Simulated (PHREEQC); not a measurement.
PHREEQC input (Pitzer model, pitzer.dat):

```
SOLUTION 1
  temp 20
  units mol/kgw
  pH 7 charge
  Cl 2.4
  Mg 1.2
  S(6) 0.46
  K 0.92
  C(4) 1 CO2(g) 0
END
```

Output (species under 1e-08 mol/kgw left out):

```
Initial solution 1.

-----------------------------Solution composition------------------------------

	Elements           Molality       Moles

	C(4)              2.209e-02   2.209e-02  Equilibrium with CO2(g)
	Cl                2.400e+00   2.400e+00
	K                 9.200e-01   9.200e-01
	Mg                1.200e+00   1.200e+00
	S(6)              4.600e-01   4.600e-01

----------------------------Description of solution----------------------------

                                       pH  =   3.713      Charge balance
                                       pe  =   4.000
    Specific Conductance (µS/cm,  20°C)  = 105597
                        Density (g/cm³)  =   1.13802
                               Volume (L)  =   1.05042
                        Activity of water  =   0.908
                 Ionic strength (mol/kgw)  =   4.980e+00
                       Mass of water (kg)  =   1.000e+00
                 Total alkalinity (eq/kg)  =  -4.733e-17
                       Total CO2 (mol/kg)  =   2.209e-02
                       Temperature (°C)  =  20.00
                  Electrical balance (eq)  =  -6.461e-14
 Percent error, 100*(Cat-|An|)/(Cat+|An|)  =  -0.00
                               Iterations  =  22
                         Gamma iterations  =   6
                      Osmotic coefficient  =   1.06759
                         Density of water  =   0.99820
                                  Total H  = 1.110129e+02
                                  Total O  = 5.739063e+01

----------------------------Distribution of species----------------------------

                                                    MacInnes  MacInnes
                                MacInnes       Log       Log       Log    mole V
   Species          Molality    Activity  Molality  Activity     Gamma  cm³/mol

   H+              9.952e-05   1.935e-04    -4.002    -3.713     0.289      0.00
   H2O             5.551e+01   9.083e-01     1.744    -0.042     0.000     18.05
C(4)          2.209e-02
   CO2             2.185e-02   3.894e-02    -1.661    -1.410     0.251     34.19
   HCO3-           2.362e-04   7.771e-05    -3.627    -4.110    -0.483     35.19
Cl            2.400e+00
   Cl-             2.400e+00   1.403e+00     0.380     0.147    -0.233     19.78
K             9.200e-01
   K+              9.200e-01   6.340e-01    -0.036    -0.198    -0.162     11.64
Mg            1.200e+00
   Mg+2            1.200e+00   7.273e-01     0.079    -0.138    -0.217    -18.13
S(6)          4.600e-01
   SO4-2           4.599e-01   5.641e-03    -0.337    -2.249    -1.911     24.84
   HSO4-           1.367e-04   9.060e-05    -3.864    -4.043    -0.179     41.54

------------------------------Saturation indices-------------------------------

  Phase               SI** log IAP   log K(293 K,   1 atm)

  Arcanite         -0.70     -2.64   -1.95  K2SO4
  Bischofite       -4.75     -0.09    4.65  MgCl2:6H2O
  Brucite         -10.18    -21.12  -10.94  Mg(OH)2
  Carnallite       -4.55     -0.15    4.40  KMgCl3:6H2O
  CO2(g)           -0.00     -1.41   -1.41  CO2	 Pressure   1.0 atm, phi 0.994
  Epsomite         -0.79     -2.68   -1.89  MgSO4:7H2O
  H2O(g)           -1.68     -0.04    1.63  H2O
  Hexahydrite      -1.08     -2.64   -1.55  MgSO4:6H2O
  Kainite          -2.37     -2.56   -0.19  KMgClSO4:3H2O
  Kalicinite       -4.75    -14.69   -9.94  KHCO3
  Kieserite        -2.24     -2.43   -0.18  MgSO4:H2O
  Leonhardite      -1.67     -2.55   -0.89  MgSO4:4H2O
  Leonite          -1.22     -5.20   -3.98  K2Mg(SO4)2:4H2O
  Magnesite        -3.10    -10.92   -7.82  MgCO3
  MgCl2_2H2O      -14.91      0.07   14.98  MgCl2:2H2O
  MgCl2_4H2O       -7.09     -0.01    7.08  MgCl2:4H2O
  Misenite        -28.80    -39.60  -10.81  K8H6(SO4)7
  Pentahydrite     -1.31     -2.60   -1.28  MgSO4:5H2O
  Schoenite        -0.95     -5.28   -4.33  K2Mg(SO4)2:6H2O
  Sylvite          -0.90     -0.05    0.84  KCl

**For a gas, SI = log10(fugacity). Fugacity = pressure * phi / 1 atm.
  For ideal gases, phi = 1.
```

Precipitation was switched off in this run. In brines, pH and single-ion activities rest on the MacInnes convention. Rows of some solids may be left out of the saturation table. The pe isn't typed and stays at its default of 4, so the indices of metals, sulfur and redox gases mean little.
